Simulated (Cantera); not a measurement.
Input: 1 mol Si₃N₄, 0.27 mol CO₂, 3.1 mol N₂, at 10.0 mbar.

Cantera equilibrium calculation (NASA polynomials, part measured and part estimated; ideal gas, pure solids and liquids). Candidate condensed phases: C, Si, SiC, SiO₂, Si₂N₂O, Si₃N₄; 34 gas species. Mutual solubility and eutectic melting of coexisting phases are not modelled. Kinetics and transport are ignored.

Over these rows the condensed part is C(graphite) + Si₂N₂O(s) + Si₃N₄(s). Partial pressures as log10 of bar:

| T (K) | 1000/T (1/K) | log p CO | log p N₂ |
|---|---|---|---|
| 1023 | 0.9775 | -10.06 | -2.00 |
| 1073 | 0.9320 | -9.27 | -2.00 |
| 1123 | 0.8905 | -8.56 | -2.00 |
| 1173 | 0.8525 | ? | -2.00 |
| 1223 | 0.8177 | -7.30 | -2.00 |
| 1273 | 0.7855 | -6.75 | -2.00 |

Q: Fit log p(CO) = a + b·(1000/T) to the five rows, give the apparent enthalpy, and predict the row at 1173 K.

A: Means: 1000/T = 0.8806, log p = -8.388. Sxy = -0.433263, Sxx = 0.0251300, so b = -17.24 and a = -8.388 − (-17.24)×0.8806 = 6.79.
Apparent enthalpy: −19.145 × (-17.24) = 330 kJ/mol. With the condensed phases at unit activity, C(graphite) + Si₂N₂O(s) + 1/3 N₂(g) = CO(g) + 2/3 Si₃N₄(s) links this pressure to the main gases: over the six rows their terms move log p by +0.00 in all, so the slope is close to that reaction's ΔH°. The five rows lie within 0.01 of the line.
Prediction at 1173 K: 6.79 + (-17.24)×0.8525 = -7.91. The computed value is -7.90, 0.01 from the line.
